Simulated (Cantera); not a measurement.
A freely propagating, adiabatic, planar premixed flame of C2H4 : O2 : N2 = 1 : 2.14 : 8.06 (molar parts), equivalence ratio 1.4, unburnt at 375 K and 1.00 bar; mixture-averaged transport, grid criteria slope 0.08 and curve 0.16, no radiation.

Detailed kinetics in Cantera: GRI-Mech 3.0 (53 species, 325 reactions). GRI-Mech 3.0 was tuned for natural gas; its chemistry of ethylene as a main component is partial and can be far from experiment. Burning velocities carry a grid error of a few per cent, more on coarse grids.

Q: What does this change do: inlet temperature 375 to 500 K?

A: 
```json
[
 {"quantity": "laminar burning velocity", "before": "117 cm/s", "after": "187 cm/s"},
 {"quantity": "thermal thickness", "before": "0.236 mm", "after": "0.228 mm"},
 {"quantity": "peak x(C2H)", "before": "1.70e-5", "after": "2.33e-5"},
 {"quantity": "peak x(C2H2)", "before": "0.00643", "after": "0.00696"},
 {"quantity": "peak x(CH2O)", "before": "0.00230", "after": "0.00241"},
 {"quantity": "peak x(HO2)", "before": "0.000820", "after": "0.000897"}
]
```

Q: What does this change do: C2H4 1 to 0.78 parts?

A: 
```csv
quantity,before,after
laminar burning velocity,117 cm/s,127 cm/s
thermal thickness,0.236 mm,0.237 mm
peak x(C2H),1.70e-5,7.17e-6
peak x(C2H2),0.00643,0.00276
peak x(CH2O),0.00230,0.00186
peak x(HO2),0.000820,0.000789
```

Q: What does this change do: 0.3 parts CO2 added?

A: 
```tsv
quantity	before	after
laminar burning velocity	117 cm/s	103 cm/s
thermal thickness	0.236 mm	0.252 mm
peak x(C2H)	1.70e-5	1.28e-5
peak x(C2H2)	0.00643	0.00582
peak x(CH2O)	0.00230	0.00227
peak x(HO2)	0.000820	0.000792
```
